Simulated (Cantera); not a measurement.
A perfectly stirred reactor is fed with C₂H₆ : O₂ : N₂ = 1 : 5.22 : 19.6 (molar parts), equivalence ratio 0.67, at 5.00 bar; it is adiabatic with a 650 K inlet, and is followed from long to short residence time, starting on the burning branch (τ in s: 0.28, 0.087, 0.027, 0.0086, 0.0027, 0.00084, 0.00026, 8.3e-05, 2.6e-05).

Computed with Cantera and GRI-Mech 3.0 (53 species, 325 reactions).

Task: What does this change do: pressure from 5.00 bar to 1.01 bar?

Result: 
```json
[
 {"quantity": "blow-out, bracketed by the residence times tried", "before": "burning at 26.0 µs, the shortest tried", "after": "burning at 83.0 µs, out at 26.0 µs"},
 {"quantity": "x(C₂H₆) at τ = 0.280 s", "before": "4.58e-8", "after": "1.30e-7"},
 {"quantity": "x(O₂) at τ = 0.280 s", "before": "0.0641", "after": "0.0645"},
 {"quantity": "x(C₂H₄) at τ = 0.280 s", "before": "1.44e-7", "after": "3.71e-7"},
 {"quantity": "x(H₂O) at τ = 0.280 s", "before": "0.113", "after": "0.112"},
 {"quantity": "x(CH₃) at τ = 0.280 s", "before": "9.08e-8", "after": "2.85e-7"},
 {"quantity": "x(C₂H₆) at τ = 2.70 ms", "before": "3.21e-6", "after": "6.36e-6"},
 {"quantity": "x(O₂) at τ = 2.70 ms", "before": "0.0654", "after": "0.0667"},
 {"quantity": "x(C₂H₄) at τ = 2.70 ms", "before": "8.93e-6", "after": "9.24e-6"},
 {"quantity": "x(H₂O) at τ = 2.70 ms", "before": "0.112", "after": "0.108"},
 {"quantity": "x(CH₃) at τ = 2.70 ms", "before": "3.74e-6", "after": "6.43e-6"}
]
```

Task: What does this change do: pressure from 5.00 bar to 14.0 bar?

Result: 
| quantity | before | after |
|---|---|---|
| blow-out, bracketed by the residence times tried | burning at 26.0 µs, the shortest tried | burning at 26.0 µs, the shortest tried |
| x(C₂H₆) at τ = 0.280 s | 4.58e-8 | 2.40e-8 |
| x(O₂) at τ = 0.280 s | 0.0641 | 0.0639 |
| x(C₂H₄) at τ = 0.280 s | 1.44e-7 | 7.83e-8 |
| x(H₂O) at τ = 0.280 s | 0.113 | 0.113 |
| x(CH₃) at τ = 0.280 s | 9.08e-8 | 3.67e-8 |
| x(C₂H₆) at τ = 2.70 ms | 3.21e-6 | 2.02e-6 |
| x(O₂) at τ = 2.70 ms | 0.0654 | 0.0653 |
| x(C₂H₄) at τ = 2.70 ms | 8.93e-6 | 6.38e-6 |
| x(H₂O) at τ = 2.70 ms | 0.112 | 0.113 |
| x(CH₃) at τ = 2.70 ms | 3.74e-6 | 2.44e-6 |
The pressure lies above the range GRI-Mech 3.0 was tuned for (to about 10 atm).

Task: What does this change do: pressure from 5.00 bar to 0.220 bar?

Result: 
```csv
quantity,before,after
"blow-out, bracketed by the residence times tried","burning at 26.0 µs, the shortest tried","burning at 0.260 ms, out at 83.0 µs"
x(C₂H₆) at τ = 0.280 s,4.58e-8,3.31e-7
x(O₂) at τ = 0.280 s,0.0641,0.0650
x(C₂H₄) at τ = 0.280 s,1.44e-7,7.34e-7
x(H₂O) at τ = 0.280 s,0.113,0.110
x(CH₃) at τ = 0.280 s,9.08e-8,5.38e-7
x(C₂H₆) at τ = 2.70 ms,3.21e-6,1.61e-5
x(O₂) at τ = 2.70 ms,0.0654,0.0699
x(C₂H₄) at τ = 2.70 ms,8.93e-6,7.10e-6
x(H₂O) at τ = 2.70 ms,0.112,0.0994
x(CH₃) at τ = 2.70 ms,3.74e-6,1.52e-5
```
